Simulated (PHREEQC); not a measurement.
PHREEQC input (ion-association model, phreeqc.dat):

```
SOLUTION 1
  temp 25
  units mmol/kgw
  pH 7 charge
END
USE solution 1
INCREMENTAL_REACTIONS true
KINETICS 1
  Quartz
    -formula SiO2
    -m0 0.012
    -parms 14 1
  -steps 1.25e+06 1.25e+06 1.25e+06 1.25e+06 1.25e+06 1.25e+06 1.25e+06 1.25e+06 1.25e+06 1.25e+06 1.25e+06 1.25e+06 1.25e+06 1.25e+06 1.25e+06 1.25e+06
  -cvode true
EQUILIBRIUM_PHASES 1
  CO2(g) -0.5 10
  O2(g) -0.68 10
SELECTED_OUTPUT 1
  -reset false
  -pH true
  -pe true
  -ionic_strength true
  -water true
  -kinetic_reactants Quartz
  -totals C Si C(-4) C(4)
  -molalities H+ H4SiO4 CO3-2 OH- O2 HCO3- CO2 (CO2)2 H3SiO4- H2SiO4-2
  -saturation_indices Quartz
PRINT
  -reset false
END
```

Selected output (columns that matter, 14 of 16 rows; time (s) added in front):

```
time (s)	Si	m_H4SiO4	si_Quartz	dk_Quartz
1.25e+06	4.2671e-09	4.2671e-09	-4.3893	-4.2671e-09
2.5e+06	8.534e-09	8.534e-09	-4.0883	-4.2669e-09
3.75e+06	1.2801e-08	1.2801e-08	-3.9122	-4.2667e-09
5e+06	1.7067e-08	1.7067e-08	-3.7873	-4.2666e-09
7.5e+06	2.56e-08	2.56e-08	-3.6112	-4.2662e-09
8.75e+06	2.9866e-08	2.9866e-08	-3.5442	-4.266e-09
1e+07	3.4132e-08	3.4132e-08	-3.4863	-4.2659e-09
1.125e+07	3.8398e-08	3.8398e-08	-3.4351	-4.2657e-09
1.25e+07	4.2663e-08	4.2663e-08	-3.3894	-4.2655e-09
1.375e+07	4.6929e-08	4.6928e-08	-3.348	-4.2653e-09
1.625e+07	5.5459e-08	5.5459e-08	-3.2755	-4.265e-09
1.75e+07	5.9724e-08	5.9723e-08	-3.2433	-4.2648e-09
1.875e+07	6.3988e-08	6.3988e-08	-3.2133	-4.2646e-09
2e+07	6.8253e-08	6.8253e-08	-3.1853	-4.2645e-09
```
